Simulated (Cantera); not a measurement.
Mixture: 8.34 % C₂H₄, 19.3 % O₂, 72.4 % N₂, at 5.00 bar, adiabatic and at constant volume. Ignition delay is the time to a rise of 400 K.

Cantera simulation using GRI-Mech 3.0 (53 species, 325 reactions); the numbers are that mechanism's predictions, not measurements. GRI-Mech 3.0 was tuned for natural gas; its chemistry of ethylene as a main component is partial and can be far from experiment. Where the delays flatten at high temperature, the 400 K rule measures the pace of heat release, not the induction time.

Question: Predict: delay at 1198 K; delay at 1298 K; delay at 1398 K; delay at 1498 K; delay at 1598 K; apparent activation energy between 1548 and 1648 K.

Answer: 
| Property | Value |
|---|---|
| delay at 1198 K | 0.813 ms |
| delay at 1298 K | 79.6 µs |
| delay at 1398 K | 16.9 µs |
| delay at 1498 K | 7.63 µs |
| delay at 1598 K | 4.57 µs |
| apparent activation energy between 1548 and 1648 K | 93 kJ/mol |
